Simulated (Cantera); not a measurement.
Input: 1 mol C₂H₆, 0.46 mol O₂, 0.86 mol N₂, held at 900 K and 3.90 mbar.

Equilibrium computed with Cantera from the NASA thermochemical tables; the gas is ideal and each condensed phase is pure. Candidate condensed phases: C, C₆H₆, C₇H₈, C₈H₁₈, H₂O; 136 gas species. Rates play no part.

Base state: H₂ 0.627, CO 0.190, N₂ 0.180, H₂O 0.00113, CO₂ 0.000788, CH₄ 0.000479 (mole fractions); condensed: C(graphite).

### Question
What changes in the equilibrium state with this change: O₂ from 0.46 to 0.3 mol?

### Answer
```json
[
 {"species": "H₂", "before": "0.627", "after": "0.672"},
 {"species": "N₂", "before": "0.180", "after": "0.193"},
 {"species": "CO", "before": "0.190", "after": "0.133"},
 {"species": "CO₂", "before": "0.000788", "after": "0.000386"},
 {"species": "H₂O", "before": "0.00113", "after": "0.000847"},
 {"species": "CH₄", "before": "0.000479", "after": "0.000549"},
 {"species": "C(graphite), mol", "before": "1.09", "after": "1.40"}
]
```

### Question
What changes in the equilibrium state with this change: pressure from 3.90 mbar to 1.33 mbar?

### Answer
```csv
species,before,after
H₂,0.627,0.627
CO,0.190,0.192
N₂,0.180,0.180
H₂O,0.00113,0.000389
CO₂,0.000788,0.000274
CH₄,0.000479,0.000164
"C(graphite), mol",1.09,1.08
```
